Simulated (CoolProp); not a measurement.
A single-stage vapour-compression cycle with the fluid: evaporating at 244.15 K (dew point), condensing at 307.15 K (bubble point), superheat 8 K, subcooling 2 K, compressor efficiency 0.7, no pressure losses. The same conditions are run with several fluids, on thermodynamics alone (safety and materials aside).

Model: reference Helmholtz-energy equation of state of each fluid (isobutane: Bücker 2006; trans-2-butene: Lemmon 2005; n-butane: Bücker 2006; R507A: Lemmon 2003; R143a: Lemmon and Jacobsen 2000; R1234yf: Lemmon 2022), in CoolProp. Blends and air are pseudo-pure fits.

```
fluid           cooling COP  pressure ratio  discharge temperature (K)  refrigerating effect (kJ/kg)  volumetric capacity (kJ/m³)
--------------  -----------  --------------  -------------------------  ----------------------------  ---------------------------
isobutane              2.07            9.26                      332.9                           251                          348
trans-2-butene         2.17            11.2                      347.2                           307                          229
n-butane               2.12            10.8                      335.8                           280                          233
R507A                  1.81            7.28                      337.5                           106                         1190
R143a                  1.87            7.08                      342.5                           128                         1240
R1234yf                1.91            8.44                      328.0                           107                          628
```
